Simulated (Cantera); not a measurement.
A Cantera script and what it prints.

```python
import numpy as np
import cantera as ct

gas_names = """
    O2
""".split()
cond_names = """
    V2O3(s) V2O3(L) VO(s) VO(L)
""".split()


# ... load() reads the species with a 1 bar reference pressure and builds the phases ...
species = {s.name: s for s in load("nasa_gas.yaml", gas_names) + load("nasa_condensed.yaml", cond_names)}
# Each term lists the table entries of one substance; the one whose range holds T is used.
reactions = {
    '2 V2O3 = O2(g) + 4 VO':
        [(-2, ['V2O3(s)', 'V2O3(L)']), (1, ['O2']), (4, ['VO(s)', 'VO(L)'])],
}


def pick(names, T):
    return next(species[n] for n in names if species[n].thermo.min_temp <= T <= species[n].thermo.max_temp)


results = []
for label, terms in reactions.items():
    print(label)
    print("     T/K   dH/kJ  dS/(J/K)   dG/kJ   log10 K")
    for T in [300, 648, 698, 748, 798, 848, 898, 948, 998, 1048]:
        used = [(nu, pick(names, T)) for nu, names in terms]
        dH = sum(nu * s.thermo.h(T) for nu, s in used) / 1e6
        dS = sum(nu * s.thermo.s(T) for nu, s in used) / 1e3
        dG = dH - T * dS / 1e3
        logK = -dG * 1e6 / (ct.gas_constant * T * np.log(10))
        results.append((label, T, dH, dS, dG, logK, [s.name for _, s in used]))
        print(f"{T:8g} {dH:8.1f} {dS:8.1f} {dG:8.1f} {logK:8.2f}")
```

It prints:

```
2 V2O3 = O2(g) + 4 VO
     T/K   dH/kJ  dS/(J/K)   dG/kJ   log10 K
     300    710.5    165.1    660.9  -115.08
     648    708.0    160.0    604.3   -48.71
     698    707.6    159.5    596.3   -44.62
     748    707.4    159.1    588.3   -41.08
     798    707.2    158.9    580.4   -37.99
     848    707.0    158.7    572.4   -35.26
     898    707.0    158.7    564.5   -32.83
     948    707.0    158.7    556.6   -30.67
     998    707.0    158.7    548.6   -28.71
    1048    707.1    158.8    540.7   -26.95
```

Cantera with NASA thermochemical tables; ideal gases at 1 bar, condensed phases pure. VO: taken at fixed stoichiometry. Condensed species are held in their standard states even where they would react or evaporate.
